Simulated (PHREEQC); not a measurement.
PHREEQC input (ion-association model, phreeqc.dat):

```
SOLUTION 1
  temp 20
  units mmol/kgw
  pH 7 charge
  P 21
  Na 10
  K 22
END
```

Output (species under 1e-08 mol/kgw left out):

```
Initial solution 1.

-----------------------------Solution composition------------------------------

	Elements           Molality       Moles

	K                 2.200e-02   2.200e-02
	Na                1.000e-02   1.000e-02
	P                 2.100e-02   2.100e-02

----------------------------Description of solution----------------------------

                                       pH  =   7.013      Charge balance
                                       pe  =   4.000
    Specific Conductance (µS/cm,  20°C)  = 2647
                        Density (g/cm³)  =   1.00071
                               Volume (L)  =   1.00241
                        Activity of water  =   0.999
                 Ionic strength (mol/kgw)  =   4.236e-02
                       Mass of water (kg)  =   1.000e+00
                 Total alkalinity (eq/kg)  =   1.100e-02
                       Temperature (°C)  =  20.00
                  Electrical balance (eq)  =  -7.089e-18
 Percent error, 100*(Cat-|An|)/(Cat+|An|)  =  -0.00
                               Iterations  =   7
                                  Total H  = 1.110434e+02
                                  Total O  = 5.559022e+01

----------------------------Distribution of species----------------------------

                                               Log       Log       Log    mole V
   Species          Molality    Activity  Molality  Activity     Gamma  cm³/mol

   H+              1.127e-07   9.706e-08    -6.948    -7.013    -0.065      0.00
   OH-             8.554e-08   7.047e-08    -7.068    -7.152    -0.084     -4.13
   H2O             5.551e+01   9.991e-01     1.744    -0.000     0.000     18.05
K             2.200e-02
   K+              2.178e-02   1.797e-02    -1.662    -1.745    -0.084      8.98
   KHPO4-          2.178e-04   1.827e-04    -3.662    -3.738    -0.076     38.69
Na            1.000e-02
   Na+             9.900e-03   8.269e-03    -2.004    -2.083    -0.078     -1.51
   NaHPO4-         1.002e-04   8.409e-05    -3.999    -4.075    -0.076     36.47
P             2.100e-02
   HPO4-2          1.068e-02   5.215e-03    -1.971    -2.283    -0.311      7.48
   H2PO4-          1.000e-02   8.389e-03    -2.000    -2.076    -0.076     33.52
   KHPO4-          2.178e-04   1.827e-04    -3.662    -3.738    -0.076     38.69
   NaHPO4-         1.002e-04   8.409e-05    -3.999    -4.075    -0.076     36.47
   PO4-3           1.196e-07   2.188e-08    -6.922    -7.660    -0.738    -21.44
   H3PO4           1.117e-07   1.128e-07    -6.952    -6.948     0.004     47.12

------------------------------Saturation indices-------------------------------

  Phase               SI** log IAP   log K(293 K,   1 atm)

  H2(g)           -22.07    -25.15   -3.09  H2
  H2O(g)           -1.63     -0.00    1.63  H2O
  O2(g)           -40.86    -43.71   -2.85  O2

**For a gas, SI = log10(fugacity). Fugacity = pressure * phi / 1 atm.
  For ideal gases, phi = 1.
```

No solid was allowed to form. Species that the database lacks are ignored. Rows of some solids may be left out of the saturation table. The pe isn't typed and stays at its default of 4, so the indices of metals, sulfur and redox gases mean little.
